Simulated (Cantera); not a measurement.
A freely propagating, adiabatic, planar premixed flame of CH4 : O2 : N2 = 1 : 2 : 7.52 (molar parts), equivalence ratio 1.0, unburnt at 375 K and 2.27 atm; mixture-averaged transport, grid criteria slope 0.08 and curve 0.16, no radiation.

Computed with Cantera and GRI-Mech 3.0 (53 species, 325 reactions). Burning velocities carry a grid error of a few per cent, more on coarse grids.

Question: What does this change do: O2 2 to 1.6 parts?

Answer: 
```
quantity                     before      after
------------------------  ---------  ---------
laminar burning velocity  40.7 cm/s  12.3 cm/s
thermal thickness          0.225 mm   0.591 mm
peak x(CH2CO)              0.000141   0.000252
peak x(CO)                   0.0429     0.0497
peak x(CH3)                 0.00186    0.00115
peak x(H2O2)                3.70e-5    2.33e-5
```

Question: What does this change do: CH4 1 to 0.79 parts?

Answer: 
```json
[
 {"quantity": "laminar burning velocity", "before": "40.7 cm/s", "after": "28.4 cm/s"},
 {"quantity": "thermal thickness", "before": "0.225 mm", "after": "0.277 mm"},
 {"quantity": "peak x(CH2CO)", "before": "0.000141", "after": "8.62e-5"},
 {"quantity": "peak x(CO)", "before": "0.0429", "after": "0.0274"},
 {"quantity": "peak x(CH3)", "before": "0.00186", "after": "0.000924"},
 {"quantity": "peak x(H2O2)", "before": "3.70e-5", "after": "4.71e-5"}
]
```

Question: What does this change do: O2 2 to 1.5 parts?

Answer: 
```csv
quantity,before,after
laminar burning velocity,40.7 cm/s,6.89 cm/s
thermal thickness,0.225 mm,1.02 mm
peak x(CH2CO),0.000141,0.000314
peak x(CO),0.0429,0.0515
peak x(CH3),0.00186,0.000715
peak x(H2O2),3.70e-5,2.93e-5
```
